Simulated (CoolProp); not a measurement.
A single-stage vapour-compression cycle with the fluid: evaporating at 268.15 K (dew point), condensing at 332.15 K (bubble point), superheat 10 K, subcooling 5 K, compressor efficiency 0.85, no pressure losses. The same conditions are run with several fluids, on thermodynamics alone (safety and materials aside).

The numbers come from the reference Helmholtz-energy equation of state of each fluid (R1234ze(E): Thol 2016; cyclopentane: Gedanitz 2015; R245fa: Akasaka 2015; R507A: Lemmon 2003; R365MFC: Lemmon 2016; isobutane: Bücker 2006) in CoolProp. Blends and air are pseudo-pure fits.

**Question.** Rank R1234ze(E), cyclopentane, R245fa, R507A, R365MFC, isobutane by cooling COP, highest first.

**Answer.** cyclopentane (3.03), R245fa (2.76), R365MFC (2.74), isobutane (2.66), R1234ze(E) (2.55), R507A (2.10)

```csv
fluid,pressure ratio,discharge temperature (K),refrigerating effect (kJ/kg),volumetric capacity (kJ/m³)
R1234ze(E),6.95,344.5,114,1070
cyclopentane,12.4,364.8,331,112
R245fa,10.6,342.6,138,344
R507A,5.43,352.3,85.2,2200
R365MFC,13.3,332.5,136,126
isobutane,6.48,340.7,231,795
```
